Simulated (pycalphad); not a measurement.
**Phase fields of Al-Ti as a text map**

CALPHAD calculation (pycalphad, COST 507 light-alloy database (1999)), 1 atm. The data set is of 1999 and partly superseded. Kinetics are ignored, which matters at the lower temperatures.

Columns run from 0.2 at.% Ti, then 2 to 98 at.% in steps of 2, to 99.8 at.%; rows are temperatures in K.

```
 2040 aaaaaaaaaaaaaaaaaaaaaaaaaaaaaaaaaaaaaaaaaaaaaaaaaaa
 2005 aaaaaaaaaaaaaaaaaaaaaaaaaaaaaaaaaaaaaaaaaaaaaaaaaaa
 1970 aaaaaaaaaaaaaaaaaaaaaaaaaaaaaaaaaaabccccccccccaaaaa
 1935 aaaaaaaaaaaaaaaaaaaaaaaaaaaaaaaabbccccccccccccccccc
 1900 aaaaaaaaaaaaaaaaaaaaaaaaaaaaaabbccccccccccccccccccc
 1865 aaaaaaaaaaaaaaaaaaaaaaaaaaaabbbcccccccccccccccccccc
 1830 aaaaaaaaaaaaaaaaaaaaaaaaaaabbbccccccccccccccccccccc
 1795 aaaaaaaaaaaaaaaaaaaaaaaaaabbbcccccccccccccccccccccc
 1760 aaaaaaaaaaaaaaaaaaaaaaaadddefcccccccccccccccccccccc
 1725 aaaaaaaaaaaaaaaaaaaaaaadddeeefccccccccccccccccccccc
 1690 aaaaaaaaaaaaaaaaaaagghhhiieeeefcccccccccccccccccccc
 1655 aaaaaaaaaaaaaaaagggghhhhiiieeeefccccccccccccccccccc
 1620 aaaaaaaaaajjjkll?mmmhhhhhiieeeeefcccccccccccccccccc
 1585 aaaaaaaajjjjjkll?mmmhhhhhiiieeeeefccccccccccccccccc
 1550 aaaaaajjjjjjjkll?mmmhhhhhiiieeeeeefcccccccccccccccc
 1515 aaaaajjjjjjjjkll?mmmhhhhhhiiieeeeeeeccccccccccccccc
 1480 aaaajjjjjjjjjkll?mmmhhhhhhiiieeeeeeeefccccccccccccc
 1445 aaajjjjjjjjjjkll?nnnhhhhhhiiiieeopppoefcccccccccccc
 1410 aaajjjjjjjjjj?ll?nnnhhhhhhiiiieppppppoefccccccccccc
 1375 aajjjjjjjjjjjlll?nnnhhhhhhqqqqqpppppppoeefccccccccc
 1340 aajjjjjjjjjjjlll?nnnhhhhhhqqqqqpppppppooeefcccccccc
 1305 aajjjjjjjjjjjlll?nnnhhhhhhqqqqqpppppppooeeeefcccccc
 1270 ajjjjjjjjjjjjlll?nnnnhhhhhqqqqqppppppppooeeeefccccc
 1235 ajjjjjjjjjjjjrrrrnnnnhhhhhqqqqqppppppppooeeeeeefccc
 1200 ajjjjjjjjjjjjrrrrnnnnhhhhhqqqqqqpppppppoooeeeeeefcc
 1165 ajjjjjjjjjjjjrrrrnnnnhhhhhqqqqqqpppppppoooeeeeeeeec
 1130 ajjjjjjjjjjjjrrrrnnnnhhhhhqqqqqqppppppppooeeeeeeeee
 1095 ajjjjjjjjjjjjrrrrnnnnhhhhhqqqqqqppppppppoooeeeeeeee
 1060 ajjjjjjjjjjjjrrrrnnnnhhhhhqqqqqqppppppppoooeeeeeeee
 1025 jjjjjjjjjjjjjrrrrnnnnhhhhhqqqqqqppppppppoooeeeeeeee
  990 jjjjjjjjjjjjjrrrrnnnnhhhhhqqqqqqppppppppoooeeeeeeee
  955 jjjjjjjjjjjjjrrrrnnnnhhhhhqqqqqqqpppppppooooeeeeeee
  920 sttttttttttttrrrrnnnnhhhhhqqqqqqqpppppppooooeeeeeee
  885 sttttttttttttrrrrnnnnhhhhhqqqqqqqpppppppooooeeeeeee
  850 sttttttttttttrrrrnnnnnhhhhqqqqqqqpppppppooooeeeeeee
  815 sttttttttttttrrrrnnnnnhhhhqqqqqqqpppppppoooooeeeeee
  780 sttttttttttttrrrrnnnnnhhhhqqqqqqqpppppppoooooeeeeee
  745 sttttttttttttrrrrnnnnnhhhhqqqqqqqqppppppoooooeeeeee
  710 tttttttttttttrrrrnnnnnhhhhqqqqqqqqppppppoooooeeeeee
  675 tttttttttttttrrrrnnnnnhhhhqqqqqqqqppppppooooooeeeee
  640 tttttttttttttrrrrnnnnnhhhhqqqqqqqqpppppoooooooeeeee
  605 tttttttttttttrrrrnnnnnhhhhqqqqqqqqpppppoooooooeeeee
  570 tttttttttttttrrrrnnnnnhhhhqqqqqqqqpppppoooooooeeeee
  535 tttttttttttttrrrrnnnnnhhhhqqqqqqqqqppppoooooooeeeee
  500 tttttttttttttrrrrnnnnnhhhhqqqqqqqqqppppooooooooeeee
```

Key: a = liquid; b = bcc + liquid; c = bcc; d = hcp + liquid; e = hcp; f = bcc + hcp; g = ALTI + liquid; h = ALTI; i = ALTI + hcp; j = AL3M_D022 + liquid; k = AL3M_D022; l = AL11TI5 + AL3M_D022; m = AL11TI5 + ALTI; n = AL2TI + ALTI; o = ALM_D019 + hcp; p = ALM_D019; q = ALM_D019 + ALTI; r = AL2TI + AL3M_D022; s = fcc; t = AL3M_D022 + fcc.

Database names, with the compositions (at.%) that they take in these runs: ALTI: Al 48-62 Ti 38-52; AL3M_D022: Al 73-75 Ti 25-27; AL11TI5: Al 68 Ti 32; AL2TI: Al 67 Ti 33; ALM_D019: Ti 60-79 Al 21-40.
